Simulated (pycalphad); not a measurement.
CALPHAD calculation (pycalphad, COST 507 light-alloy database (1999)), 1 atm. The data set is of 1999 and partly superseded.

Task: How does the equilibrium phase assembly of Al-1.758Si-0.4743C (wt.%) change on cooling from 1850 K to 500 K?

Result: 
```json
[
 {"T (K)": "1027.7", "phases above": "AL4C3 + liquid", "phases below": "AL4C3 + AL8SIC7 + liquid"},
 {"T (K)": "1010.8", "phases above": "AL4C3 + AL8SIC7 + liquid", "phases below": "AL8SIC7 + liquid"},
 {"T (K)": "923.7", "phases above": "AL8SIC7 + liquid", "phases below": "AL8SIC7 + fcc + liquid"},
 {"T (K)": "877.7", "phases above": "AL8SIC7 + fcc + liquid", "phases below": "AL4SIC4 + fcc + liquid"},
 {"T (K)": "852.2", "phases above": "AL4SIC4 + fcc + liquid", "phases below": "AL4SIC4 + fcc"},
 {"T (K)": "846.8", "phases above": "AL4SIC4 + fcc", "phases below": "AL4SIC4 + diamond (Si) + fcc"},
 {"T (K)": "698 ± 1", "phases above": "AL4SIC4 + diamond (Si) + fcc", "phases below": "AL8SIC7 + diamond (Si) + fcc"}
]
```
Changes were sought between steps of 25 K, so a narrower field can be missed. At the top of the range, 1850 K, the alloy is not yet fully liquid: it holds liquid + AL4C3.

Database names, with the compositions (at.%) that they take in these runs: AL4C3: Al 57 C 43; AL8SIC7: Al 50 C 44 Si 6; AL4SIC4: Al 44 C 44 Si 11.
